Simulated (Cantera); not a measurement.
A closed system holds: 1 mol Si, 3.7 mol HBr, 0.13 mol N2, equilibrated at 0.00133 bar.

Method: chemical equilibrium by Gibbs-energy minimisation in Cantera with the NASA 1993 tables (ideal gas, pure condensed phases). Candidate condensed phases: Br2, Si, Si3N4; 28 gas species. N2 is the only nitrogen source here; it is nearly inert below about 1500 K, so the nitride shown seldom forms there in practice. The numbers say what is thermodynamically allowed, not how fast it happens.

Q: Which condensed phases are stable at each of these points (T (K)): 800, 900, 1000, 1100, 1200, 1300, 1400?

A: 
```csv
T (K),condensed phases,Si condensed (%)
800,Si3N4(s),19.5
900,Si3N4(s),19.5
1000,Si3N4(s),19.5
1100,Si3N4(s),19.5
1200,Si3N4(s),19.3
1300,Si3N4(s),14.9
1400,gas only,0.0
```

From 800 K to 1300 K the condensed part is Si3N4(s). At 1400 K nothing is condensed.
